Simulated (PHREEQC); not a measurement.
Part of a PHREEQC output (ion-association model, wateq4f.dat) (species under 1e-09 mol/kgw left out):

```
Initial solution 1.

-----------------------------Solution composition------------------------------

	Elements           Molality       Moles

	Cl                1.100e+00   1.100e+00
	Zn                5.500e-01   5.500e-01

----------------------------Description of solution----------------------------

                                       pH  =   3.506      Charge balance
                                       pe  =   4.000
                        Activity of water  =   0.978
                 Ionic strength (mol/kgw)  =   1.172e+00
                       Mass of water (kg)  =   1.000e+00
                 Total alkalinity (eq/kg)  =  -4.200e-04
                       Temperature (°C)  =  25.00
                  Electrical balance (eq)  =  -1.293e-10
 Percent error, 100*(Cat-|An|)/(Cat+|An|)  =  -0.00
                               Iterations  =  10
                                  Total H  = 1.110129e+02
                                  Total O  = 5.550622e+01

----------------------------Distribution of species----------------------------

                                               Log       Log       Log    mole V
   Species          Molality    Activity  Molality  Activity     Gamma  cm³/mol

   H+              4.226e-04   3.122e-04    -3.374    -3.506    -0.131      0.00
   H2O             5.551e+01   9.782e-01     1.744    -0.010     0.000     18.07
Cl            1.100e+00
   Cl-             7.337e-01   4.336e-01    -0.134    -0.363    -0.228     (0)
   ZnCl+           1.318e-01   7.800e-02    -0.880    -1.108    -0.228     (0)
   ZnCl3-          2.913e-02   1.723e-02    -1.536    -1.764    -0.228     (0)
   ZnCl2           2.705e-02   3.542e-02    -1.568    -1.451     0.117     (0)
   ZnCl4-2         2.336e-02   3.745e-03    -1.632    -2.427    -0.795     (0)
   ZnOHCl          2.296e-06   3.007e-06    -5.639    -5.522     0.117     (0)
Zn            5.500e-01
   Zn+2            3.386e-01   6.683e-02    -0.470    -1.175    -0.705     (0)
   ZnCl+           1.318e-01   7.800e-02    -0.880    -1.108    -0.228     (0)
   ZnCl3-          2.913e-02   1.723e-02    -1.536    -1.764    -0.228     (0)
   ZnCl2           2.705e-02   3.542e-02    -1.568    -1.451     0.117     (0)
   ZnCl4-2         2.336e-02   3.745e-03    -1.632    -2.427    -0.795     (0)
   ZnOHCl          2.296e-06   3.007e-06    -5.639    -5.522     0.117     (0)
   ZnOH+           2.798e-07   2.296e-07    -6.553    -6.639    -0.086     (0)

------------------------------Saturation indices-------------------------------

  Phase               SI** log IAP   log K(298 K,   1 atm)

  H2(g)           -15.01    -18.16   -3.15  H2
  H2O(g)           -1.52     -0.01    1.51  H2O
  O2(g)           -53.18    -56.08   -2.89  O2
  Zincite(c)       -5.31      5.83   11.14  ZnO
  Zn(OH)2-a        -6.63      5.82   12.45  Zn(OH)2
  Zn(OH)2-b        -5.93      5.82   11.75  Zn(OH)2
  Zn(OH)2-c        -6.38      5.82   12.20  Zn(OH)2
  Zn(OH)2-e        -5.68      5.82   11.50  Zn(OH)2
  Zn(OH)2-g        -5.89      5.82   11.71  Zn(OH)2
  Zn2(OH)3Cl       -7.43      7.77   15.20  Zn2(OH)3Cl
  Zn5(OH)8Cl2     -17.13     21.37   38.50  Zn5(OH)8Cl2
  ZnCl2            -8.93     -1.90    7.03  ZnCl2
  ZnMetal         -34.93     -9.18   25.76  Zn
  ZnO(a)           -5.48      5.83   11.31  ZnO

**For a gas, SI = log10(fugacity). Fugacity = pressure * phi / 1 atm.
  For ideal gases, phi = 1.
```

### Question
What share of the Cl does its main species hold, and what mean charge does dissolved Cl carry?

### Answer
Cl- holds 67 % of the Cl; over all its species the charge per Cl is -0.62.

Precipitation was switched off in this run. Caution: at this ionic strength the ion-association model is outside its range; a Pitzer model would be the better tool where its parameters exist. Rows of some solids may be left out of the saturation table. The pe isn't typed and stays at its default of 4, so the indices of metals, sulfur and redox gases mean little.
